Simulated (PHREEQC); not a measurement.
0.09 g of hydrous ferric oxide (600 m²/g; 0.2 weak and 0.005 strong sites per Fe, Dzombak-Morel constants, diffuse double layer) in 1 kg of water with 0.05 mol/kgw of an inert sodium salt and 0.0077 mmol/kgw CdCl2, at 25 °C; the pH is set by adding NaOH or the inert anion's acid. Oxygen is held at 0.21 atm. The system is closed to CO2. Precipitation was switched off in this run.

The series has 17 steps of pH, from 4 to 10.

Computed with PHREEQC (ion-association model, wateq4f.dat).

Question: Near which pH is half of the Cd sorbed, and on which side is more sorbed?

Answer: Near pH 6.9, with more sorbed at higher pH.
